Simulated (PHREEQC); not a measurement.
PHREEQC input (ion-association model, phreeqc.dat):

```
SOLUTION 1
  temp 25
  units mmol/kgw
  pH 7 charge
  C(4) 1.2
  Na 12.2
  S(6) 5.5
END
USE solution 1
INCREMENTAL_REACTIONS true
KINETICS 1
  Pyrite
    -m0 0.084
    -parms 1.5 0.67 0.5 -0.11
  -steps 3.125e+06 3.125e+06 3.125e+06 3.125e+06 3.12e+06 3.13e+06 3.13e+06 3.12e+06 3.12e+06 3.13e+06 3.13e+06 3.12e+06 3.12e+06 3.13e+06 3.13e+06 3.12e+06
  -cvode true
EQUILIBRIUM_PHASES 1
  O2(g) -0.68 10
SELECTED_OUTPUT 1
  -reset false
  -pH true
  -pe true
  -ionic_strength true
  -water true
  -kinetic_reactants Pyrite
  -totals C Fe Na S C(-4) C(4) Fe(2) Fe(3) S(-2) S(6)
  -molalities H+ Na+ Fe+2 CO3-2 SO4-2 OH- O2 HCO3- CO2 (CO2)2
    HSO4- S-2 HS- H2S NaOH NaCO3- NaHCO3 NaSO4- FeOH+ Fe(OH)3-
    FeCO3 FeHCO3+ FeSO4 FeHSO4+ Fe(HS)2 Fe(HS)3- Fe+3 FeOH+2 Fe(OH)2+ Fe(OH)3
    Fe(OH)4- Fe(OH)2 Fe2(OH)2+4 Fe3(OH)4+5 FeSO4+ FeHSO4+2 Fe(SO4)2-
  -saturation_indices Pyrite Fe(OH)3(a)
PRINT
  -reset false
END
```

Selected output (columns that matter, 15 of 16 rows; time (s) added in front):

```
time (s)	pH	mu	C	Fe	Na	S	m_H+	m_Na+	m_SO4-2	m_OH-	si_Pyrite	si_Fe(OH)3(a)	k_Pyrite	dk_Pyrite
3.125e+06	3.0149	0.023808	0.0012	0.0022254	0.0122	0.0099509	0.0010942	0.011952	0.0074233	1.2213e-11	-222.92	-0.3806	0.081775	-0.0022254
6.25e+06	2.7208	0.027855	0.0012	0.0039556	0.0122	0.013411	0.0021689	0.011929	0.0084508	6.2691e-12	-222.29	-1.0085	0.080044	-0.0017301
9.375e+06	2.5605	0.031544	0.0012	0.0055696	0.0122	0.016639	0.0031544	0.01191	0.0093582	4.3723e-12	-221.94	-1.3627	0.078431	-0.0016138
1.25e+07	2.4524	0.034993	0.0012001	0.0071084	0.012201	0.019717	0.0040646	0.011893	0.010183	3.4349e-12	-221.7	-1.6048	0.076892	-0.0015387
1.562e+07	2.3719	0.038253	0.0012001	0.0085882	0.012201	0.022677	0.0049126	0.011878	0.010945	2.8727e-12	-221.52	-1.7866	0.075412	-0.0014796
1.875e+07	2.3079	0.041374	0.0012001	0.010026	0.012201	0.025553	0.0057127	0.011865	0.011658	2.4943e-12	-221.37	-1.9319	0.073975	-0.0014377
2.188e+07	2.2553	0.044369	0.0012001	0.011424	0.012201	0.028349	0.0064698	0.011853	0.012331	2.2218e-12	-221.25	-2.0519	0.072577	-0.0013977
2.812e+07	2.1726	0.050033	0.0012001	0.014109	0.012201	0.033718	0.0078725	0.011832	0.013571	1.8542e-12	-221.05	-2.2415	0.069893	-0.0013261
3.125e+07	2.1388	0.052742	0.0012001	0.01541	0.012202	0.036321	0.0085305	0.011822	0.014152	1.723e-12	-220.97	-2.3191	0.068592	-0.001301
3.438e+07	2.1088	0.055375	0.0012002	0.016684	0.012202	0.038869	0.0091622	0.011813	0.014708	1.6145e-12	-220.9	-2.3883	0.067318	-0.0012737
3.75e+07	2.0819	0.057931	0.0012002	0.017929	0.012202	0.041358	0.0097679	0.011805	0.015242	1.5235e-12	-220.83	-2.4502	0.066074	-0.0012442
4.062e+07	2.0576	0.060422	0.0012002	0.019149	0.012202	0.043799	0.010352	0.011797	0.015757	1.4457e-12	-220.77	-2.5065	0.064854	-0.0012202
4.375e+07	2.0353	0.062862	0.0012002	0.020351	0.012202	0.046202	0.010917	0.011789	0.016255	1.3782e-12	-220.72	-2.558	0.063653	-0.0012012
4.688e+07	2.0149	0.065246	0.0012002	0.02153	0.012202	0.048562	0.011464	0.011782	0.016738	1.3192e-12	-220.67	-2.6053	0.062473	-0.0011792
5e+07	1.9961	0.067571	0.0012002	0.022685	0.012202	0.050872	0.011992	0.011775	0.017204	1.2672e-12	-220.62	-2.6489	0.061319	-0.0011546
```
